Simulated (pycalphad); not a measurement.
An equivalent pycalphad script:

```python
from pycalphad import Database, equilibrium, calculate, variables as v
import numpy as np
db = Database('COST507.tdb')
comps = ['ZR', 'SI', 'VA']
phases = ['BCC_A2', 'DIAMOND_A4', 'HCP_A3', 'LIQUID', 'OMEGA', 'SI2ZR', 'SI2ZR3', 'SI3ZR5', 'SI4ZR5', 'SIZR', 'SIZR2', 'SIZR3']
eq = equilibrium(db, comps, phases, {v.X('SI'): 0.6758, v.T: np.arange(2800, 499, -100), v.P: 101325, v.N: 1}, output=['HM', 'SM'])
```

CALPHAD calculation (pycalphad, COST 507 light-alloy database (1999)), 1 atm. The database dates from 1999; later assessments differ in places, in temperatures and in the compounds included. Amounts are mole fractions of atoms. Diffusion is slow at the low end, where real alloys seldom reach equilibrium.

Results at three of the temperatures:

```
T = 1800.00 K, P = 101325 Pa, N = 1 mol of atoms
G = -140850 J/mol, H = -13237 J/mol, S = 70.90 J/(mol K)  (SER reference)
chemical potentials (J/mol): Zr -263241, Si -82136
phase             fraction      x(Zr)      x(Si)
SI2ZR               0.9561     0.3333     0.6667
LIQUID              0.0439     0.1252     0.8748
```

```
T = 1300.00 K, P = 101325 Pa, N = 1 mol of atoms
G = -108103 J/mol, H = -29796 J/mol, S = 60.24 J/(mol K)  (SER reference)
chemical potentials (J/mol): Zr -238231, Si -45678
phase             fraction      x(Zr)      x(Si)
SI2ZR               0.9726     0.3333     0.6667
DIAMOND_A4          0.0274       none     1.0000
```

```
T = 1200.00 K, P = 101325 Pa, N = 1 mol of atoms
G = -102188 J/mol, H = -32536 J/mol, S = 58.04 J/(mol K)  (SER reference)
chemical potentials (J/mol): Zr -231099, Si -40347
phase             fraction      x(Zr)      x(Si)
SI2ZR               0.9726     0.3333     0.6667
DIAMOND_A4          0.0274       none     1.0000
```

Changes of the phase set, refined by bisection:

```csv
T (K),phases above,phases below
2315.0,liquid,liquid + SIZR
1900.3,liquid + SIZR,liquid + SI2ZR
1634.6,liquid + SI2ZR,diamond (Si) + SI2ZR
```

Database names, with the compositions (at.%) that they take in these runs: SIZR: Zr 50 Si 50; SI2ZR: Si 67 Zr 33. DIAMOND_A4 is diamond (Si). An entry "none" or "no" means that the model of the phase leaves that element out.
